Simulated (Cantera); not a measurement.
A perfectly stirred reactor is fed with C2H6 : O2 : N2 = 0.0026 : 0.057 : 1 (molar parts), equivalence ratio 0.16, at 1500000 Pa; it is held at 1175 K, and followed from long to short residence time.

Computed with Cantera and GRI-Mech 3.0 (53 species, 325 reactions). The pressure lies above the range GRI-Mech 3.0 was tuned for (to about 10 atm).

**Question.** What does this change do: 0.013 parts CH4 added?

**Answer.** 
| quantity | before | after |
|---|---|---|
| x(C2H6) at τ = 15.0 s | 9.91e-7 | 8.31e-7 |
| x(O2) at τ = 15.0 s | 0.0452 | 0.0205 |
| x(C2H) at τ = 15.0 s | <1e-12 | <1e-12 |
| x(CH2) at τ = 15.0 s | <1e-12 | 2.16e-12 |
| x(CH3) at τ = 15.0 s | 3.85e-9 | 9.11e-8 |
| x(C2H6) at τ = 50.0 ms | 4.27e-5 | 3.86e-5 |
| x(O2) at τ = 50.0 ms | 0.0464 | 0.0245 |
| x(C2H) at τ = 50.0 ms | <1e-12 | <1e-12 |
| x(CH2) at τ = 50.0 ms | 3.35e-11 | 2.76e-10 |
| x(CH3) at τ = 50.0 ms | 1.73e-7 | 2.10e-6 |
The temperature is held fixed by assumption; the heat of reaction is taken as removed at once.
